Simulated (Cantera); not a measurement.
Predominance diagram of Ti at 750 K against the partial pressures of O2 and N2 (log10, bar). Source: NASA polynomial tables (part measured, part estimated), evaluated in Cantera. Candidates: Ti(α), TiN(s), TiO(s), TiO2(rutile), Ti2O3(s), Ti3O5(s), Ti4O7(s). Only these pure phases compete in this equilibrium. TiN, TiO: taken at fixed stoichiometry. Not in the tables: Magnéli phases beyond Ti4O7, Ti2N.

Question: Which phase is stable at these pairs, and which metal-bearing vapour leads over it? (-24.5, -24); (-49, -26); (-39.2, -8); (-4.9, -18); (-39.2, -26); (-39.2, -20); (-2.4, -14)

Answer: 
```json
[
 {"log p(O2)": "-24.5", "log p(N2)": "-24", "phase": "TiO2(rutile)", "chief vapour": "TiO2", "log p (bar)": "-33.8"},
 {"log p(O2)": "-49", "log p(N2)": "-26", "phase": "Ti2O3(s)", "chief vapour": "TiO", "log p (bar)": "-32.0"},
 {"log p(O2)": "-39.2", "log p(N2)": "-8", "phase": "TiO2(rutile)", "chief vapour": "TiO2", "log p (bar)": "-33.8"},
 {"log p(O2)": "-4.9", "log p(N2)": "-18", "phase": "TiO2(rutile)", "chief vapour": "TiO2", "log p (bar)": "-33.8"},
 {"log p(O2)": "-39.2", "log p(N2)": "-26", "phase": "TiO2(rutile)", "chief vapour": "TiO2", "log p (bar)": "-33.8"},
 {"log p(O2)": "-39.2", "log p(N2)": "-20", "phase": "TiO2(rutile)", "chief vapour": "TiO2", "log p (bar)": "-33.8"},
 {"log p(O2)": "-2.4", "log p(N2)": "-14", "phase": "TiO2(rutile)", "chief vapour": "TiO2", "log p (bar)": "-33.8"}
]
```
